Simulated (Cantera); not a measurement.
Cantera run, input and output.

```python
import numpy as np
import cantera as ct

gas = ct.Solution("gri30.yaml")
gas.TPX = 423, 1500000, {'C2H6': 1, 'O2': 3.8, 'N2': 14.3}
inlet = ct.Reservoir(gas, clone=True)
gas.equilibrate("HP")  # start burning
reactor = ct.IdealGasConstPressureReactor(gas, energy="on", clone=False)
exhaust = ct.Reservoir(gas, clone=True)
tau = [0.13, 0.063, 0.031, 0.015, 0.0075, 0.0037, 0.0018, 0.00088, 0.00043, 0.00021, 0.0001, 5.1e-05, 2.5e-05][0]
for a, b in ((inlet, reactor), (reactor, exhaust)):
    ct.MassFlowController(a, b, mdot=lambda t: reactor.mass / tau)
net = ct.ReactorNet([reactor])
show = ['C2H6', 'O2', 'H', 'C2H2', 'HCO', 'HCN', 'NO']

rows = []
print(f"{'tau/s':>10s}{'T/K':>9s}" + "".join(f"{s:>11s}" for s in show))
for tau in [0.13, 0.063, 0.031, 0.015, 0.0075, 0.0037, 0.0018, 0.00088, 0.00043, 0.00021, 0.0001, 5.1e-05, 2.5e-05]:
    net.initial_time = 0.0
    net.advance(30 * tau)
    before = gas.X
    net.advance(40 * tau)
    drift = np.max(np.abs(gas.X - before) / (gas.X + 1e-9))
    rows.append([gas.T, *gas[show].X, drift])
    print(f"{tau:10.3e}{gas.T:9.1f}" + "".join(f"{x:11.3e}" for x in gas[show].X))
```

It prints:

```
     tau/s      T/K       C2H6         O2          H       C2H2        HCO        HCN         NO
 1.300e-01   2305.9  2.227e-08  1.465e-02  6.971e-05  1.430e-07  1.593e-09  7.572e-08  3.207e-03
 6.300e-02   2306.6  4.557e-08  1.491e-02  7.114e-05  2.888e-07  2.751e-09  1.309e-07  2.706e-03
 3.100e-02   2307.1  9.161e-08  1.524e-02  7.374e-05  5.699e-07  5.081e-09  2.061e-07  2.117e-03
 1.500e-02   2306.9  1.869e-07  1.561e-02  7.876e-05  1.131e-06  9.980e-09  3.023e-07  1.526e-03
 7.500e-03   2305.2  3.684e-07  1.598e-02  8.786e-05  2.140e-06  1.942e-08  4.107e-07  1.065e-03
 3.700e-03   2301.1  7.324e-07  1.641e-02  1.055e-04  3.987e-06  3.858e-08  5.405e-07  7.305e-04
 1.800e-03   2293.0  1.463e-06  1.700e-02  1.394e-04  7.178e-06  7.764e-08  6.994e-07  5.101e-04
 8.800e-04   2279.8  2.871e-06  1.783e-02  2.008e-04  1.213e-05  1.553e-07  8.872e-07  3.723e-04
 4.300e-04   2260.0  5.559e-06  1.900e-02  3.066e-04  1.926e-05  3.119e-07  1.105e-06  2.804e-04
 2.100e-04   2232.7  1.066e-05  2.062e-02  4.771e-04  2.893e-05  6.350e-07  1.365e-06  2.134e-04
 1.000e-04   2194.8  2.094e-05  2.292e-02  7.409e-04  4.226e-05  1.353e-06  1.728e-06  1.598e-04
 5.100e-05   2149.8  3.955e-05  2.582e-02  1.056e-03  5.907e-05  2.737e-06  2.208e-06  1.193e-04
 2.500e-05   2083.3  8.463e-05  3.056e-02  1.396e-03  9.026e-05  5.853e-06  2.967e-06  7.840e-05
```

Model: GRI-Mech 3.0 (53 species, 325 reactions), integrated in Cantera. The pressure lies above the range GRI-Mech 3.0 was tuned for (to about 10 atm).
